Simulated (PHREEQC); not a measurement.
Solution (20 °C): 11 mmol/kgw SrCl2, 22 mmol/kgw CO2 and 2.25 mmol/kgw MgSO4. Closed to the air; pH follows from the charge balance.

The numbers come from PHREEQC with the ion-association model, phreeqc.dat.

No solid was allowed to form.

### Question
Order these S species by the share of S that they hold, largest first: HSO4-, SO4-2, SrSO4, MgSO4.

### Answer
SO4-2 (63 %), SrSO4 (30 %), MgSO4 (6.9 %), HSO4- (0.32 %)

The pH is 4.01 and the ionic strength 0.0388 mol/kgw. The solution is supersaturated, for example in Celestite, so a real one may precipitate; this is no full list.
